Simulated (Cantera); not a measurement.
A perfectly stirred reactor is fed with C₂H₆ : O₂ : N₂ = 0.0061 : 0.0096 : 1 (molar parts), equivalence ratio 2.2, at 6.50 bar; it is held at 1575 K, and followed from long to short residence time.

Model: GRI-Mech 3.0 (53 species, 325 reactions), integrated in Cantera.

| quantity | before | after |
|---|---|---|
| x(C₂H₆) at τ = 2.60 s | 1.67e-6 | 2.07e-6 |
| x(O₂) at τ = 2.60 s | 4.22e-5 | 6.02e-5 |
| x(N₂O) at τ = 2.60 s | 2.74e-10 | 4.05e-10 |
| x(H) at τ = 2.60 s | 1.72e-6 | 1.03e-5 |
| x(NO) at τ = 2.60 s | 4.45e-8 | 5.66e-7 |
| x(C₂H₆) at τ = 44.0 ms | 2.86e-5 | 2.40e-5 |
| x(O₂) at τ = 44.0 ms | 0.000524 | 0.000458 |
| x(N₂O) at τ = 44.0 ms | 6.05e-9 | 5.16e-9 |
| x(H) at τ = 44.0 ms | 6.22e-6 | 6.57e-5 |
| x(NO) at τ = 44.0 ms | 9.10e-8 | 1.53e-6 |

Which change was made?
(A) C2H6 0.0061 to 0.0014 parts
(B) pressure from 6.50 bar to 0.840 bar
(C) temperature 1575 to 1075 K
(D) C2H6 0.0061 to 0.041 parts

B, pressure from 6.50 bar to 0.840 bar
